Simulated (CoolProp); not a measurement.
A single-stage vapour-compression cycle with the fluid: evaporating at 205.15 K (dew point), condensing at 266.15 K (bubble point), superheat 8 K, subcooling 5 K, compressor efficiency 0.75, no pressure losses. The same conditions are run with several fluids, on thermodynamics alone (safety and materials aside).

The numbers come from the reference Helmholtz-energy equation of state of each fluid (ammonia: Gao 2020; ethylene: Smukala 2000; CH3F (R41): Lemmon 2006; nitrous oxide: Lemmon 2006; R1123: Akasaka 2020; carbonyl sulfide: Lemmon 2006) in CoolProp.

| fluid | cooling COP | pressure ratio | discharge temperature (K) | refrigerating effect (kJ/kg) | volumetric capacity (kJ/m³) |
|---|---|---|---|---|---|
| ammonia | 1.83 | 26.0 | 518.4 | 1230 | 150 |
| ethylene | 1.62 | 6.23 | 345.0 | 271 | 2650 |
| CH3F (R41) | 1.84 | 9.67 | 393.7 | 358 | 1260 |
| nitrous oxide | 1.79 | 8.66 | 385.1 | 253 | 1980 |
| R1123 | 1.94 | 12.5 | 327.0 | 161 | 539 |
| carbonyl sulfide | 1.97 | 12.8 | 405.3 | 258 | 362 |
